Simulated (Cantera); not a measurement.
What does this Cantera script print?

```python
import numpy as np
import cantera as ct

gas = ct.Solution("gri30.yaml")
gas.TPX = 525, 100000, {'C2H6': 1, 'O2': 2.5, 'N2': 12.2}
flame = ct.FreeFlame(gas, width=0.04)
flame.set_refine_criteria(ratio=3, slope=0.08, curve=0.16)
flame.transport_model = "mixture-averaged"
flame.solve(loglevel=0, auto=True)
flame.transport_model = "multicomponent"
flame.soret_enabled = False
flame.solve(loglevel=0, refine_grid=True)
z, T = flame.grid, flame.T
thick = (T[-1] - T[0]) / np.gradient(T, z).max()
show = ['C2H6', 'O2', 'H', 'NO2', 'OH', 'CO2']
print(f"laminar burning velocity  {flame.velocity[0] * 100:.3f} cm/s")
print(f"burnt temperature         {T[-1]:.1f} K")
print(f"thermal thickness         {thick * 1e3:.4f} mm")
print(f"grid points               {len(z)}")
z0 = z[flame.heat_release_rate.argmax()]
print(f"{'z/mm':>9s}{'T/K':>9s}{'u/(m/s)':>9s}" + "".join(f"{s:>11s}" for s in show))
rows = []
for k in (-3, -2, -1.5, -1, -0.5, -0.25, 0, 0.25, 0.5, 1, 2, 4, 8):
    zz = z0 + k * thick
    rows.append([k * thick, np.interp(zz, z, T), np.interp(zz, z, flame.velocity),
                 *(np.interp(zz, z, flame.X[gas.species_index(s)]) for s in show)])
    print(f"{rows[-1][0] * 1e3:9.3f}{rows[-1][1]:9.1f}{rows[-1][2]:9.3f}" + "".join(f"{x:11.3e}" for x in rows[-1][3:]))
```

It prints:

```
laminar burning velocity  43.814 cm/s
burnt temperature         1961.3 K
thermal thickness         0.5936 mm
grid points               158
     z/mm      T/K  u/(m/s)       C2H6         O2          H        NO2         OH        CO2
   -1.781    525.6    0.440  6.350e-02  1.586e-01  1.839e-15  1.368e-09  3.821e-15  9.275e-07
   -1.187    531.2    0.447  6.313e-02  1.573e-01  5.605e-14  1.966e-08  4.901e-13  1.550e-05
   -0.890    548.6    0.464  6.254e-02  1.550e-01  1.471e-12  8.949e-08  8.456e-12  8.001e-05
   -0.594    644.5    0.553  5.947e-02  1.453e-01  3.154e-09  5.659e-07  1.084e-09  6.677e-04
   -0.297   1028.1    0.910  3.931e-02  1.061e-01  1.018e-05  1.297e-06  4.679e-06  5.075e-03
   -0.148   1366.9    1.239  1.575e-02  6.845e-02  1.833e-04  2.769e-07  5.805e-05  1.131e-02
    0.000   1682.9    1.552  1.051e-03  2.998e-02  1.629e-03  1.025e-08  4.134e-04  2.061e-02
    0.148   1839.8    1.702  8.197e-06  9.276e-03  3.730e-03  1.156e-09  9.639e-04  2.957e-02
    0.297   1890.4    1.746  1.791e-07  2.580e-03  4.618e-03  4.928e-10  1.154e-03  3.579e-02
    0.594   1914.6    1.764  1.121e-09  2.867e-04  4.584e-03  3.378e-10  1.093e-03  4.167e-02
    1.187   1926.7    1.772  2.675e-12  7.043e-05  3.863e-03  3.461e-10  9.107e-04  4.427e-02
    2.374   1937.5    1.781  2.084e-15  3.798e-05  2.896e-03  3.387e-10  6.931e-04  4.453e-02
    4.749   1947.5    1.789  1.853e-17  1.658e-05  1.901e-03  2.973e-10  4.635e-04  4.432e-02
```

Detailed kinetics in Cantera: GRI-Mech 3.0 (53 species, 325 reactions). Burning velocities carry a grid error of a few per cent, more on coarse grids.
